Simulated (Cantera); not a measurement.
Standard-state values (1 bar) from the NASA 1993 polynomials, evaluated with Cantera. Values are per mole of reaction as written; species without (g) are pure solids or liquids, kept so even where they would boil at 1 bar.

H2O2(g) + 2 HCl(g) + TiCl2 = 2 H2O(g) + TiCl4

```tsv
T (K)	ΔH° (kJ)	ΔS° (J/K)	ΔG° (kJ)	log10 K
448	-445.7	-50.0	-423.3	49.36
458	(withheld)	(withheld)	(withheld)	(withheld)
468	-445.1	-48.6	-422.3	47.14
478	-444.7	-47.9	-421.8	46.10
488	-444.4	-47.2	-421.4	45.10
498	-444.1	-46.5	-420.9	44.15
508	-443.7	-45.9	-420.4	43.23
518	-443.4	-45.2	-420.0	42.35
528	-443.1	-44.6	-419.5	41.50
538	(withheld)	(withheld)	(withheld)	(withheld)
548	-442.5	-43.5	-418.7	39.91
```

### Question
Complete the blanks.

### Answer

- 458, ΔH° (kJ): -445.4
- 458, ΔS° (J/K): -49.3
- 458, ΔG° (kJ): -422.8
- 458, log10 K: 48.22
- 538, ΔH° (kJ): -442.8
- 538, ΔS° (J/K): -44.0
- 538, ΔG° (kJ): -419.1
- 538, log10 K: 40.69
